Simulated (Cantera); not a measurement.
Input (Python, Cantera) and output of one run.

```python
import numpy as np
import cantera as ct

gas_names = """
    Si S2 NO2 SO2 N NO
""".split()
cond_names = """
    Si3N4(a) Si2N2O(s)
""".split()


# ... load() reads the species with a 1 bar reference pressure and builds the phases ...
species = {s.name: s for s in load("nasa_gas.yaml", gas_names) + load("nasa_condensed.yaml", cond_names)}
# Each term lists the table entries of one substance; the one whose range holds T is used.
reactions = {
    '3 Si(g) + 2 S2(g) + 4 NO2(g) = 4 SO2(g) + Si3N4':
        [(-3, ['Si']), (-2, ['S2']), (-4, ['NO2']), (4, ['SO2']), (1, ['Si3N4(a)'])],
    '5 N(g) + 3 Si2N2O = 2 Si3N4 + 3 NO(g)':
        [(-5, ['N']), (-3, ['Si2N2O(s)']), (2, ['Si3N4(a)']), (3, ['NO'])],
}


def pick(names, T):
    return next(species[n] for n in names if species[n].thermo.min_temp <= T <= species[n].thermo.max_temp)


results = []
for label, terms in reactions.items():
    print(label)
    print("     T/K   dH/kJ  dS/(J/K)   dG/kJ   log10 K")
    for T in [723, 798, 873, 948, 1023, 1098, 1173, 1248, 1323, 1398, 1473]:
        used = [(nu, pick(names, T)) for nu, names in terms]
        dH = sum(nu * s.thermo.h(T) for nu, s in used) / 1e6
        dS = sum(nu * s.thermo.s(T) for nu, s in used) / 1e3
        dG = dH - T * dS / 1e3
        logK = -dG * 1e6 / (ct.gas_constant * T * np.log(10))
        results.append((label, T, dH, dS, dG, logK, [s.name for _, s in used]))
        print(f"{T:8g} {dH:8.1f} {dS:8.1f} {dG:8.1f} {logK:8.2f}")
```

Output:

```
3 Si(g) + 2 S2(g) + 4 NO2(g) = 4 SO2(g) + Si3N4
     T/K   dH/kJ  dS/(J/K)   dG/kJ   log10 K
     723  -3676.4   -819.2  -3084.1   222.82
     798  -3675.2   -817.6  -3022.8   197.86
     873  -3673.7   -815.9  -2961.5   177.19
     948  -3672.0   -813.9  -2900.4   159.81
    1023  -3670.0   -811.9  -2839.4   144.98
    1098  -3667.8   -809.8  -2778.6   132.18
    1173  -3665.4   -807.7  -2717.9   121.03
    1248  -3662.8   -805.6  -2657.4   111.22
    1323  -3660.1   -803.5  -2597.1   102.54
    1398  -3657.3   -801.4  -2536.9    94.79
    1473  -3654.3   -799.4  -2476.9    87.83
5 N(g) + 3 Si2N2O = 2 Si3N4 + 3 NO(g)
     T/K   dH/kJ  dS/(J/K)   dG/kJ   log10 K
     723   -763.6    -99.3   -691.8    49.98
     798   -768.2   -105.3   -684.1    44.78
     873   -772.0   -110.0   -676.0    40.45
     948   -775.4   -113.6   -667.6    36.79
    1023   -778.5   -116.8   -659.0    33.65
    1098   -781.3   -119.5   -650.1    30.93
    1173   -783.8   -121.7   -641.1    28.55
    1248   -786.0   -123.5   -631.9    26.45
    1323   -788.0   -125.0   -622.6    24.58
    1398   -789.8   -126.4   -613.1    22.91
    1473   -791.5   -127.6   -603.6    21.40
```

Source: NASA polynomial tables (part measured, part estimated), evaluated in Cantera. Condensed species are held in their standard states even where they would react or evaporate.
